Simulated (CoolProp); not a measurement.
Vapour-liquid equilibrium of R125 (1) + CF3OCH3 (HFE-143m) (2) at 306.4 K; x and y are mole fractions of (1).

Model: multi-fluid Helmholtz-energy mixture model, Lemmon 2005 and Akasaka 2012; pair parameters Bell 2016, in CoolProp.

```
x     bubble pressure, mixture model (MPa)  bubble pressure, Raoult's law (MPa)  y, mixture model  y, Raoult's law
----  ------------------------------------  -----------------------------------  ----------------  ---------------
0.05                                0.7660                               0.7748             0.089            0.110
0.15                                0.8495                               0.8725             0.249            0.293
0.25                                0.9372                               0.9701             0.385            0.439
0.35                                 1.029                                1.068                 ?            0.558
0.45                                 1.123                                1.165             0.605            0.657
0.55                                 1.221                                1.263             0.694            0.741
0.65                                 1.322                                1.361             0.774            0.813
0.75                                     ?                                1.458             0.845            0.876
0.85                                     ?                                1.556             0.910            0.930
0.95                                 1.645                                1.654             0.971            0.978
```

Problem. What belongs in the gaps?

Solution. 
- 0.35, y, mixture model: 0.503
- 0.75, bubble pressure, mixture model (MPa): 1.426
- 0.85, bubble pressure, mixture model (MPa): 1.533

The largest gap from Raoult's law is -3.7 % in bubble pressure, at x = 0.35. No azeotrope shows between x = 0.05 and 0.95.

Pair parameters are fitted to limited data, so mixtures are less certain than the pure fluids.
